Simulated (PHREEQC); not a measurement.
Predominance of Mn at 25 °C: total Mn 2e-07 mol/kgw, in an inert sodium salt; pH is set by adding NaOH or an inert acid, and the ionic strength runs from 0.0010 to 0.53 mol/kgw over the map. No CO2 enters from the air. The second axis is log10 of total C(4) in mol/kgw; Mn is present as Mn(2), closed to oxygen. The run lets Rhodochrosite, Pyrochroite precipitate or redissolve, and no other solid.  Each point names the form that holds most of the Mn.

Equilibrium calculation in PHREEQC: ion-association model, wateq4f.dat.

Problem. Which form predominates at each of these points? (1) pH 4, log total C(4) -1.33; (2) pH 9.25, log total C(4) -2.33; (3) pH 11.5, log total C(4) -1.33.

Solution. (1) Mn+2; (2) MnCO3 (aq); (3) MnCO3 (aq).

Phases and species missing from the database can't appear, and slow reactions may keep a real system off this map.
